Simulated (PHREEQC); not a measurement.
PHREEQC input (ion-association model, wateq4f.dat):

```
SOLUTION 1
  temp 75
  units mmol/kgw
  pH 7 charge
  Cl 3.5
  S(6) 10.559
  Fe(2) 0.059
  Fe(3) 7
END
```

Output:

```
Initial solution 1.

-----------------------------Solution composition------------------------------

	Elements           Molality       Moles

	Cl                3.500e-03   3.500e-03
	Fe(2)             5.900e-05   5.900e-05
	Fe(3)             7.000e-03   7.000e-03
	S(6)              1.056e-02   1.056e-02

----------------------------Description of solution----------------------------

                                       pH  =   2.440      Charge balance
                                       pe  =   4.000
                        Activity of water  =   1.000
                 Ionic strength (mol/kgw)  =   2.084e-02
                       Mass of water (kg)  =   1.000e+00
                 Total alkalinity (eq/kg)  =  -1.750e-02
                       Temperature (°C)  =  75.00
                  Electrical balance (eq)  =   6.932e-12
 Percent error, 100*(Cat-|An|)/(Cat+|An|)  =   0.00
                               Iterations  =  11
                                  Total H  = 1.110232e+02
                                  Total O  = 5.555208e+01

---------------------------------Redox couples---------------------------------

	Redox couple             pe  Eh (volts)

	Fe(2)/Fe(3)         12.3782      0.8550

----------------------------Distribution of species----------------------------

                                               Log       Log       Log    mole V
   Species          Molality    Activity  Molality  Activity     Gamma  cm³/mol

   H+              4.141e-03   3.634e-03    -2.383    -2.440    -0.057      0.00
   OH-             6.300e-11   5.367e-11   -10.201   -10.270    -0.070     (0)
   H2O             5.551e+01   9.996e-01     1.744    -0.000     0.000     18.48
Cl            3.500e-03
   Cl-             3.465e-03   2.954e-03    -2.460    -2.530    -0.069     (0)
   FeCl+2          3.433e-05   1.877e-05    -4.464    -4.726    -0.262     (0)
   FeCl+           1.077e-07   9.263e-08    -6.968    -7.033    -0.066     (0)
   FeCl2+          7.449e-08   6.374e-08    -7.128    -7.196    -0.068     (0)
   FeCl3           1.874e-11   1.883e-11   -10.727   -10.725     0.002     (0)
Fe(2)         5.900e-05
   Fe+2            4.061e-05   2.272e-05    -4.391    -4.644    -0.252     (0)
   FeSO4           1.749e-05   1.757e-05    -4.757    -4.755     0.002     (0)
   FeHSO4+         7.973e-07   6.822e-07    -6.098    -6.166    -0.068     (0)
   FeCl+           1.077e-07   9.263e-08    -6.968    -7.033    -0.066     (0)
   FeOH+           5.634e-11   4.845e-11   -10.249   -10.315    -0.066     (0)
   Fe(OH)2         4.678e-18   4.700e-18   -17.330   -17.328     0.002     (0)
   Fe(OH)3-        8.505e-26   7.314e-26   -25.070   -25.136    -0.066     (0)
Fe(3)         7.000e-03
   FeSO4+          3.542e-03   3.045e-03    -2.451    -2.516    -0.066     (0)
   FeOH+2          2.187e-03   1.196e-03    -2.660    -2.922    -0.262     (0)
   Fe(OH)2+        6.412e-04   5.527e-04    -3.193    -3.258    -0.065     (0)
   Fe(SO4)2-       1.830e-04   1.566e-04    -3.738    -3.805    -0.068     (0)
   Fe+3            1.752e-04   5.415e-05    -3.756    -4.266    -0.510     (0)
   Fe2(OH)2+4      7.943e-05   6.562e-06    -4.100    -5.183    -1.083     (0)
   FeHSO4+2        7.619e-05   4.085e-05    -4.118    -4.389    -0.271     (0)
   FeCl+2          3.433e-05   1.877e-05    -4.464    -4.726    -0.262     (0)
   Fe3(OH)4+5      7.174e-07   1.458e-08    -6.144    -7.836    -1.692     (0)
   Fe(OH)3         1.260e-07   1.266e-07    -6.900    -6.898     0.002     (0)
   FeCl2+          7.449e-08   6.374e-08    -7.128    -7.196    -0.068     (0)
   FeCl3           1.874e-11   1.883e-11   -10.727   -10.725     0.002     (0)
   Fe(OH)4-        2.059e-13   1.775e-13   -12.686   -12.751    -0.065     (0)
H(0)          1.215e-16
   H2              6.076e-17   6.106e-17   -16.216   -16.214     0.002     (0)
O(0)          0.000e+00
   O2              0.000e+00   0.000e+00   -46.135   -46.133     0.002     (0)
S(6)          1.056e-02
   SO4-2           3.643e-03   1.988e-03    -2.439    -2.702    -0.263     (0)
   FeSO4+          3.542e-03   3.045e-03    -2.451    -2.516    -0.066     (0)
   HSO4-           2.914e-03   2.498e-03    -2.536    -2.602    -0.067     (0)
   Fe(SO4)2-       1.830e-04   1.566e-04    -3.738    -3.805    -0.068     (0)
   FeHSO4+2        7.619e-05   4.085e-05    -4.118    -4.389    -0.271     (0)
   FeSO4           1.749e-05   1.757e-05    -4.757    -4.755     0.002     (0)
   FeHSO4+         7.973e-07   6.822e-07    -6.098    -6.166    -0.068     (0)

------------------------------Saturation indices-------------------------------

  Phase               SI** log IAP   log K(348 K,   1 atm)

  Fe(OH)2.7Cl.3     4.60      1.56   -3.04  Fe(OH)2.7Cl0.3
  Fe(OH)3(a)       -1.84      3.05    4.89  Fe(OH)3
  Fe3(OH)8        -13.88      6.34   20.22  Fe3(OH)8
  Goethite          5.58      3.05   -2.52  FeOOH
  H2(g)           -12.88    -16.21   -3.34  H2
  H2O(g)           -0.40     -0.00    0.40  H2O
  Hematite         13.36      6.10   -7.26  Fe2O3
  JarositeH         5.19     -6.01  -11.20  (H3O)Fe3(SO4)2(OH)6
  Maghemite        -0.28      6.10    6.39  Fe2O3
  Magnetite         7.91      6.34   -1.57  Fe3O4
  Melanterite      -5.57     -7.35   -1.77  FeSO4:7H2O
  O2(g)           -43.03    -46.13   -3.10  O2

**For a gas, SI = log10(fugacity). Fugacity = pressure * phi / 1 atm.
  For ideal gases, phi = 1.
```

This is a speciation only: nothing precipitates in the calculation. The solution is supersaturated, for example in Hematite (slow to form), Goethite (slow to form), so a real one may precipitate; this is no full list. Complexes and solids missing from the database can't appear. Constants without temperature data keep their 25 °C values here. Rows of some solids may be left out of the saturation table. The pe isn't typed and stays at its default of 4, so the indices of metals, sulfur and redox gases mean little. Solids whose constants lack an enthalpy keep their 25 °C log K in the table.
